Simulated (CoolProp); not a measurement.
Vapour-liquid equilibrium of R125 (1) + CF3OCH3 (HFE-143m) (2) at 5.81 bar; x and y are mole fractions of (1).

Values from CoolProp's multi-fluid Helmholtz-energy mixture model, Lemmon 2005 and Akasaka 2012; pair parameters Bell 2016.

Question: Give the bubble temperature and the first vapour's composition at x = 0.2, 0.5, 0.8. Is there an azeotrope?

Answer: x = 0.2: 291.0 K, y = 0.339; x = 0.5: 281.2 K, y = 0.687; x = 0.8: 273.2 K, y = 0.902. No azeotrope shows between x = 0.05 and 0.95.

The pair parameters rest on a limited set of measurements; away from them the model extrapolates.
